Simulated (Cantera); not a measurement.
Cantera run:

```python
import numpy as np
import cantera as ct

gas_names = """
    N TiO NO NO2 N2
""".split()
cond_names = """
    Ti2O3(a) Ti2O3(b) Ti2O3(L) Ti4O7(s) Ti4O7(L) TiO(a) TiO(b) TiO(L) TiO2(ru) TiO2(L) Ti3O5(a) Ti3O5(b)
    Ti3O5(L)
""".split()


# ... load() reads the species with a 1 bar reference pressure and builds the phases ...
species = {s.name: s for s in load("nasa_gas.yaml", gas_names) + load("nasa_condensed.yaml", cond_names)}
# Each term lists the table entries of one substance; the one whose range holds T is used.
reactions = {
    'N(g) + Ti2O3 = 2 TiO(g) + NO(g)':
        [(-1, ['N']), (-1, ['Ti2O3(a)', 'Ti2O3(b)', 'Ti2O3(L)']), (2, ['TiO']), (1, ['NO'])],
    '2 Ti4O7 + 3 N(g) = 3 NO2(g) + 8 TiO':
        [(-2, ['Ti4O7(s)', 'Ti4O7(L)']), (-3, ['N']), (3, ['NO2']), (8, ['TiO(a)', 'TiO(b)', 'TiO(L)'])],
    '12 TiO2 + N2(g) = 2 NO2(g) + 4 Ti3O5':
        [(-12, ['TiO2(ru)', 'TiO2(L)']), (-1, ['N2']), (2, ['NO2']), (4, ['Ti3O5(a)', 'Ti3O5(b)', 'Ti3O5(L)'])],
}


def pick(names, T):
    return next(species[n] for n in names if species[n].thermo.min_temp <= T <= species[n].thermo.max_temp)


results = []
for label, terms in reactions.items():
    print(label)
    print("     T/K   dH/kJ  dS/(J/K)   dG/kJ   log10 K")
    for T in [300, 2550, 2650, 2750, 2850, 2950]:
        used = [(nu, pick(names, T)) for nu, names in terms]
        dH = sum(nu * s.thermo.h(T) for nu, s in used) / 1e6
        dS = sum(nu * s.thermo.s(T) for nu, s in used) / 1e3
        dG = dH - T * dS / 1e3
        logK = -dG * 1e6 / (ct.gas_constant * T * np.log(10))
        results.append((label, T, dH, dS, dG, logK, [s.name for _, s in used]))
        print(f"{T:8g} {dH:8.1f} {dS:8.1f} {dG:8.1f} {logK:8.2f}")
```

Output:

```
N(g) + Ti2O3 = 2 TiO(g) + NO(g)
     T/K   dH/kJ  dS/(J/K)   dG/kJ   log10 K
     300   1248.2    446.7   1114.1  -193.99
    2550   1013.6    281.1    296.7    -6.08
    2650   1007.4    278.8    268.7    -5.30
    2750   1001.3    276.5    240.9    -4.58
    2850    995.3    274.4    213.4    -3.91
    2950    989.3    272.3    186.0    -3.29
2 Ti4O7 + 3 N(g) = 3 NO2(g) + 8 TiO
     T/K   dH/kJ  dS/(J/K)   dG/kJ   log10 K
     300   1152.3    141.1   1109.9  -193.25
    2550   1019.9     36.2    927.6   -19.00
    2650   1011.6     33.0    924.1   -18.21
    2750   1003.4     30.0    921.0   -17.49
    2850    995.2     27.0    918.1   -16.83
    2950    987.1     24.3    915.6   -16.21
12 TiO2 + N2(g) = 2 NO2(g) + 4 Ti3O5
     T/K   dH/kJ  dS/(J/K)   dG/kJ   log10 K
     300   1568.7    202.5   1508.0  -262.56
    2550   1594.2    335.4    738.9   -15.14
    2650   1589.2    333.5    705.5   -13.91
    2750   1584.1    331.6    672.2   -12.77
    2850   1579.2    329.8    639.2   -11.71
    2950   1574.3    328.1    606.3   -10.73
```

Standard-state values (1 bar) from the NASA 1993 polynomials, evaluated with Cantera. TiO: taken at fixed stoichiometry. Condensed species are held in their standard states even where they would react or evaporate.
